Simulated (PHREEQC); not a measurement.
A made-up water analysis in mmol/kgw, 20 °C, pH 6.62, pe 1.2: Na 0.0138; K 0.000652; Ca 0.00102; Mg 0.00584; Cl 0.00313; S(6) 0.00316; Alkalinity (meq/kgw) 0.0192; Ba 7.61e-05; Fe(2) 1.54e-05.

Valence states are taken as typed.

The numbers come from PHREEQC with the ion-association model, wateq4f.dat.

### Question
Give the saturation index SI = log(IAP/K) of Magnesite (MgCO3), Siderite (FeCO3), Barite (BaSO4), before anything precipitates. Which could form?

### Answer
Magnesite -5.77; Siderite -5.44; Barite -2.59. All of them are undersaturated. (pH 6.62.)
